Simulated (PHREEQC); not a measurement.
0.31 g of hydrous ferric oxide (600 m²/g; 0.2 weak and 0.005 strong sites per Fe, Dzombak-Morel constants, diffuse double layer) in 1 kg of water with 0.3 mol/kgw of an inert sodium salt and 0.0017 mol CaCl2 and 3.9e-05 mol CuSO4, at 25 °C; the pH is set by adding NaOH or the inert anion's acid. Oxygen alone is held at its pressure in air (log pO2 = -0.68). No CO2 enters from the air. Precipitation was switched off in this run.

The series has 13 steps of pH, from 4 to 10.

Equilibrium calculation in PHREEQC: ion-association model, wateq4f.dat.

Problem. Near which pH is half of the S sorbed, and on which side is more sorbed?

Solution. Near pH 5.4, with more sorbed at lower pH.

Problem. Near which pH is half of the Cu sorbed, and on which side is more sorbed?

Solution. Near pH 5.1, with more sorbed at higher pH.

Problem. At which pH does the surface charge pass through zero?

Solution. Near pH 8.7.

Along this series the solution becomes supersaturated in solids that the run did not let form, among them Tenorite. The database's constant for dissolved Cu(OH)2 is higher than later reviews accept.
